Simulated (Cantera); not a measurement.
A Cantera script and what it prints.

```python
import numpy as np
import cantera as ct

gas_names = """
    C CCL CCL2 CCL3 CCL4 CH CHCL CHCL3 CH2 CH2CL2 CH3 CH3CL CH4 C2 C2CL2 C2CL4 C2CL6 C2H C2HCL
    C2H2,acetylene C2H2,vinylidene C2H3,vinyl C2H4 C2H5 C2H6 C3 C3H3,propargyl C3H4,allene C3H4,propyne
    C3H4,cyclo- C3H5,allyl C3H6,propylene C3H6,cyclo- C3H7,n-propyl C3H7,i-propyl C3H8 C4 C4H2
    C4H4,1,3-cyclo- C4H6,butadiene C4H6,2-butyne C4H6,cyclo- C4H8,1-butene C4H8,cis2-buten
    C4H8,tr2-butene C4H8,isobutene C4H8,cyclo- C4H9,n-butyl C4H9,i-butyl C4H9,s-butyl C4H9,t-butyl
    C4H10,isobutane C4H10,n-butane C5 C5H6,1,3cyclo- C5H8,cyclo- C5H10,1-pentene C5H10,cyclo-
    C5H11,pentyl C5H11,t-pentyl C5H12,n-pentane C5H12,i-pentane CH3C(CH3)2CH3 C6H2 C6H5,phenyl C6H6
    C6H10,cyclo- C6H12,1-hexene C6H12,cyclo- C6H13,n-hexyl C7H7,benzyl C7H8 C7H14,1-heptene
    C7H15,n-heptyl C7H16,n-heptane C8H8,styrene C8H10,ethylbenz C8H16,1-octene C8H17,n-octyl
    C8H18,isooctane C8H18,n-octane C9H19,n-nonyl C10H8,naphthale C10H21,n-decyl C12H9,o-bipheny
    C12H10,bipheny CL CL2 H HCL H2 Si SiC SiC2 SiC4H12 SiCL SiCL2 SiCL3 SiCL4 SiH SiHCL3 SiH2 SiH2CL2
    SiH3 SiH3CL SiH4 Si2 Si2C Si3
""".split()
cond_names = """
    C(gr) C6H6(L) C7H8(L) C8H18(L),n-octa Si(cr) Si(L) SiC(b)
""".split()


def load(file, names, dense=False):
    # The tables refer to 1 bar. Condensed volumes are neglected.
    table = {s.name: s for s in ct.Species.list_from_file(file)}
    out = []
    for n in names:
        d = dict(table[n].input_data)
        d["thermo"] = dict(d["thermo"], **{"reference-pressure": 1e5})
        if dense:
            d["equation-of-state"] = {"model": "constant-volume", "density": "1e6 g/cm^3"}
        out.append(ct.Species.from_dict(d))
    return out


gas = ct.Solution(thermo="ideal-gas", species=load("nasa_gas.yaml", gas_names))
cond = {s.name: ct.Solution(thermo="fixed-stoichiometry", species=[s], name=s.name)
        for s in load("nasa_condensed.yaml", cond_names, dense=True)}
atoms = {
    'CH3Cl': {'C': 1, 'H': 3, 'CL': 1},
    'Si': {'Si': 1},
    'H2': {'H': 2},
}
top_T = {'C(gr)': 4500, 'SiC(b)': 3050}  # K; cautious upper limits of use, not melting points


def equilibrate(T, P, feed):
    n = {}
    for name, mol in feed.items():
        for a, k in atoms[name].items():
            n[a] = n.get(a, 0.0) + k * mol
    gas.TPX = T, P, n
    mass = sum(n.values()) * gas.mean_molecular_weight
    gas.equilibrate("TP")
    valid = [c for c in cond.values() if c.min_temp <= T <= top_T.get(c.name, c.max_temp)]
    mix = ct.Mixture([(gas, mass / gas.mean_molecular_weight)] + [(c, 0.0) for c in valid])
    mix.T, mix.P = T, P
    mix.equilibrate("TP", solver="vcs", rtol=1e-11, max_steps=5000)
    return mix


results = []
feed = {'CH3Cl': 1, 'Si': 0.17, 'H2': 2.4}  # mol
for P in [1, 4.2, 18, 75, 320, 1300, 5600, 24000, 100000]:
    for T in [1473, 1573, 1673, 1773, 1873, 1973, 2073, 2173, 2273, 2373, 2473, 2573, 2673]:
        mix = equilibrate(T, P, feed)
        results.append((T, P, feed, dict(zip(mix.species_names, mix.species_moles))))

for T, P, feed, n in results:
    print(f"{T:7g} {P:10.4g}  " + (" + ".join(c for c in cond_names if n.get(c, 0) > 1e-12) or "gas only"))
```

Result:

```
   1473          1  C(gr) + SiC(b)
   1573          1  C(gr) + SiC(b)
   1673          1  C(gr) + SiC(b)
   1773          1  C(gr) + SiC(b)
   1873          1  C(gr)
   1973          1  C(gr)
   2073          1  C(gr)
   2173          1  C(gr)
   2273          1  C(gr)
   2373          1  C(gr)
   2473          1  gas only
   2573          1  gas only
   2673          1  gas only
   1473        4.2  C(gr) + SiC(b)
   1573        4.2  C(gr) + SiC(b)
   1673        4.2  C(gr) + SiC(b)
   1773        4.2  C(gr) + SiC(b)
   1873        4.2  C(gr) + SiC(b)
   1973        4.2  C(gr)
   2073        4.2  C(gr)
   2173        4.2  C(gr)
   2273        4.2  C(gr)
   2373        4.2  C(gr)
   2473        4.2  C(gr)
   2573        4.2  gas only
   2673        4.2  gas only
   1473         18  C(gr) + SiC(b)
   1573         18  C(gr) + SiC(b)
   1673         18  C(gr) + SiC(b)
   1773         18  C(gr) + SiC(b)
   1873         18  C(gr) + SiC(b)
   1973         18  C(gr) + SiC(b)
   2073         18  C(gr)
   2173         18  C(gr)
   2273         18  C(gr)
   2373         18  C(gr)
   2473         18  C(gr)
   2573         18  C(gr)
   2673         18  gas only
   1473         75  C(gr) + SiC(b)
   1573         75  C(gr) + SiC(b)
   1673         75  C(gr) + SiC(b)
   1773         75  C(gr) + SiC(b)
   1873         75  C(gr) + SiC(b)
   1973         75  C(gr) + SiC(b)
   2073         75  C(gr) + SiC(b)
   2173         75  C(gr)
   2273         75  C(gr)
   2373         75  C(gr)
   2473         75  C(gr)
   2573         75  C(gr)
   2673         75  C(gr)
   1473        320  C(gr) + SiC(b)
   1573        320  C(gr) + SiC(b)
   1673        320  C(gr) + SiC(b)
   1773        320  C(gr) + SiC(b)
   1873        320  C(gr) + SiC(b)
   1973        320  C(gr) + SiC(b)
   2073        320  C(gr) + SiC(b)
   2173        320  C(gr) + SiC(b)
   2273        320  C(gr)
   2373        320  C(gr)
   2473        320  C(gr)
   2573        320  C(gr)
   2673        320  C(gr)
   1473       1300  C(gr) + SiC(b)
   1573       1300  C(gr) + SiC(b)
   1673       1300  C(gr) + SiC(b)
   1773       1300  C(gr) + SiC(b)
   1873       1300  C(gr) + SiC(b)
   1973       1300  C(gr) + SiC(b)
   2073       1300  C(gr) + SiC(b)
   2173       1300  C(gr) + SiC(b)
   2273       1300  C(gr) + SiC(b)
   2373       1300  C(gr)
   2473       1300  C(gr)
   2573       1300  C(gr)
   2673       1300  C(gr)
   1473       5600  C(gr) + SiC(b)
   1573       5600  C(gr) + SiC(b)
   1673       5600  C(gr) + SiC(b)
   1773       5600  C(gr) + SiC(b)
   1873       5600  C(gr) + SiC(b)
   1973       5600  C(gr) + SiC(b)
   2073       5600  C(gr) + SiC(b)
   2173       5600  C(gr) + SiC(b)
   2273       5600  C(gr) + SiC(b)
   2373       5600  C(gr) + SiC(b)
   2473       5600  C(gr)
   2573       5600  C(gr)
   2673       5600  C(gr)
   1473    2.4e+04  C(gr) + SiC(b)
   1573    2.4e+04  C(gr) + SiC(b)
   1673    2.4e+04  C(gr) + SiC(b)
   1773    2.4e+04  C(gr) + SiC(b)
   1873    2.4e+04  C(gr) + SiC(b)
   1973    2.4e+04  C(gr) + SiC(b)
   2073    2.4e+04  C(gr) + SiC(b)
   2173    2.4e+04  C(gr) + SiC(b)
   2273    2.4e+04  C(gr) + SiC(b)
   2373    2.4e+04  C(gr) + SiC(b)
   2473    2.4e+04  C(gr) + SiC(b)
   2573    2.4e+04  C(gr) + SiC(b)
   2673    2.4e+04  C(gr)
   1473      1e+05  C(gr) + SiC(b)
   1573      1e+05  C(gr) + SiC(b)
   1673      1e+05  C(gr) + SiC(b)
   1773      1e+05  C(gr) + SiC(b)
   1873      1e+05  C(gr) + SiC(b)
   1973      1e+05  C(gr) + SiC(b)
   2073      1e+05  C(gr) + SiC(b)
   2173      1e+05  C(gr) + SiC(b)
   2273      1e+05  C(gr) + SiC(b)
   2373      1e+05  C(gr) + SiC(b)
   2473      1e+05  C(gr) + SiC(b)
   2573      1e+05  C(gr) + SiC(b)
   2673      1e+05  C(gr) + SiC(b)
```

Method: chemical equilibrium by Gibbs-energy minimisation in Cantera with the NASA 1993 tables (ideal gas, pure condensed phases). The tables' values for SiCl3 are old estimates.
